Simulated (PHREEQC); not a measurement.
PHREEQC input (ion-association model, wateq4f.dat):

```
SOLUTION 1
  temp 15
  units mol/kgw
  pH 7 charge
  C(4) 0.19
  Na 0.277
  F 0.087
  Cl 0.0014
  K 0.0014
END
```

Output:

```
Initial solution 1.

-----------------------------Solution composition------------------------------

	Elements           Molality       Moles

	C(4)              1.900e-01   1.900e-01
	Cl                1.400e-03   1.400e-03
	F                 8.700e-02   8.700e-02
	K                 1.400e-03   1.400e-03
	Na                2.770e-01   2.770e-01

----------------------------Description of solution----------------------------

                                       pH  =   8.013      Charge balance
                                       pe  =   4.000
                        Activity of water  =   0.991
                 Ionic strength (mol/kgw)  =   2.604e-01
                       Mass of water (kg)  =   1.000e+00
                 Total alkalinity (eq/kg)  =   1.900e-01
                       Total CO2 (mol/kg)  =   1.900e-01
                       Temperature (°C)  =  15.00
                  Electrical balance (eq)  =  -1.241e-11
 Percent error, 100*(Cat-|An|)/(Cat+|An|)  =  -0.00
                               Iterations  =   6
                                  Total H  = 1.111964e+02
                                  Total O  = 5.607318e+01

----------------------------Distribution of species----------------------------

                                               Log       Log       Log    mole V
   Species          Molality    Activity  Molality  Activity     Gamma  cm³/mol

   OH-             6.674e-07   4.600e-07    -6.176    -6.337    -0.162     (0)
   H+              1.229e-08   9.710e-09    -7.910    -8.013    -0.102      0.00
   H2O             5.551e+01   9.909e-01     1.744    -0.004     0.000     18.03
C(4)          1.900e-01
   HCO3-           1.713e-01   1.257e-01    -0.766    -0.901    -0.135     (0)
   NaHCO3          1.258e-02   1.335e-02    -1.900    -1.874     0.026     (0)
   CO2             3.042e-03   3.230e-03    -2.517    -2.491     0.026     (0)
   CO3-2           1.668e-03   4.825e-04    -2.778    -3.316    -0.539     (0)
   NaCO3-          1.374e-03   1.008e-03    -2.862    -2.997    -0.135     (0)
Cl            1.400e-03
   Cl-             1.400e-03   9.736e-04    -2.854    -3.012    -0.158     (0)
F             8.700e-02
   F-              8.126e-02   5.601e-02    -1.090    -1.252    -0.162     (0)
   NaF             5.737e-03   6.091e-03    -2.241    -2.215     0.026     (0)
   HF              6.441e-07   6.839e-07    -6.191    -6.165     0.026     (0)
   HF2-            1.948e-07   1.343e-07    -6.710    -6.872    -0.162     (0)
   H2F2            1.633e-12   1.734e-12   -11.787   -11.761     0.026     (0)
H(0)          1.394e-27
   H2              6.969e-28   7.400e-28   -27.157   -27.131     0.026     (0)
K             1.400e-03
   K+              1.400e-03   9.736e-04    -2.854    -3.012    -0.158     (0)
Na            2.770e-01
   Na+             2.573e-01   1.890e-01    -0.590    -0.724    -0.134     (0)
   NaHCO3          1.258e-02   1.335e-02    -1.900    -1.874     0.026     (0)
   NaF             5.737e-03   6.091e-03    -2.241    -2.215     0.026     (0)
   NaCO3-          1.374e-03   1.008e-03    -2.862    -2.997    -0.135     (0)
O(0)          0.000e+00
   O2              0.000e+00   0.000e+00   -41.492   -41.466     0.026     (0)

------------------------------Saturation indices-------------------------------

  Phase               SI** log IAP   log K(288 K,   1 atm)

  CO2(g)           -1.15     -2.49   -1.34  CO2
  H2(g)           -24.03    -27.13   -3.11  H2
  H2O(g)           -1.78     -0.00    1.78  H2O
  Halite           -5.29     -3.74    1.56  NaCl
  Nahcolite        -0.98     -1.62   -0.64  NaHCO3
  Natron           -3.09     -4.80   -1.71  Na2CO3:10H2O
  O2(g)           -38.65    -41.47   -2.81  O2
  Thermonatrite    -4.96     -4.77    0.20  Na2CO3:H2O
  Trona            -6.06     -6.40   -0.34  NaHCO3:Na2CO3:2H2O

**For a gas, SI = log10(fugacity). Fugacity = pressure * phi / 1 atm.
  For ideal gases, phi = 1.
```

Precipitation was switched off in this run. Rows of some solids may be left out of the saturation table. The pe isn't typed and stays at its default of 4, so the indices of metals, sulfur and redox gases mean little. Solids whose constants lack an enthalpy keep their 25 °C log K in the table.
